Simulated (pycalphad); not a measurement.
CALPHAD calculation (pycalphad, COST 507 light-alloy database (1999)), 1 atm. The database dates from 1999; later assessments differ in places, in temperatures and in the compounds included. Diffusion is slow at the low end, where real alloys seldom reach equilibrium.

Problem. How does the equilibrium phase assembly of V-6.563Si (wt.%) change on cooling from 2577 °C to 277 °C?

Solution. 
| T (°C) | phases above | phases below |
|---|---|---|
| 1816.0 | liquid | bcc + liquid |
| 1808.0 | bcc + liquid | bcc + SIV3 |
Changes were sought between steps of 100 K, so a narrower field can be missed.

Database names, with the compositions (at.%) that they take in these runs: SIV3: V 75-80 Si 20-25.
